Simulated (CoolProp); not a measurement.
The fluid at 196.54 K and 16.4 MPa flows at 11 m/s in a round tube of 1 mm bore and 0.25 µm roughness, fully developed (64/Re and Nu = 3.66 if laminar; Colebrook and Gnielinski if turbulent). The same conditions are run with several fluids, on thermodynamics alone (safety and materials aside).

The numbers come from the reference Helmholtz-energy equation of state of each fluid (CHF3 (R23): Penoncello 2003; R245fa: Akasaka 2015; R11: Jacobsen 1992; isobutane: Bücker 2006; R13: Platzer 1990) in CoolProp. The equations of Platzer and Polt are older, rougher fits.

```csv
fluid,Reynolds number,Darcy friction factor,pressure drop (Pa/m),heat-transfer coefficient (W/(m² K)),mass flow (kg/h)
CHF3 (R23),49700,0.0218,1930000,31200,[?]
R245fa,7530,0.0337,[?],11500,49.9
R11,7840,[?],3460000,10300,53.4
isobutane,10900,0.0306,[?],[?],[?]
R13,49000,0.0218,[?],22400,48.3
```

Q: Fill in the missing entries.

A: 
- CHF3 (R23), mass flow (kg/h): 45.5
- R245fa, pressure drop (Pa/m): 3270000
- R11, Darcy friction factor: 0.0333
- isobutane, pressure drop (Pa/m): 1240000
- isobutane, heat-transfer coefficient (W/(m² K)): 13200
- isobutane, mass flow (kg/h): 20.9
- R13, pressure drop (Pa/m): 2050000

Transport values come from each fluid's own correlations; those of R245fa, R11, R13 are estimates that may be off by 10 % or more.
